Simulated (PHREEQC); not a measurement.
A solution holds 0.37 mol Na2CO3 and 0.074 mol H3BO3 per kg of water, at 25 °C. Closed to the air; pH follows from the charge balance.

Computed with PHREEQC (Pitzer model, pitzer.dat).

Give the saturation index SI = log(IAP/K) of Boric_acid,s (B(OH)3), Nahcolite (NaHCO3), Trona (Na3H(CO3)2:2H2O), Natron (Na2CO3:10H2O), before anything precipitates. Which could form?

Boric_acid,s -2.49; Nahcolite -1.40; Trona -3.01; Natron -1.48. All of them are undersaturated. (pH 10.29.)

In brines, pH and single-ion activities rest on the MacInnes convention.
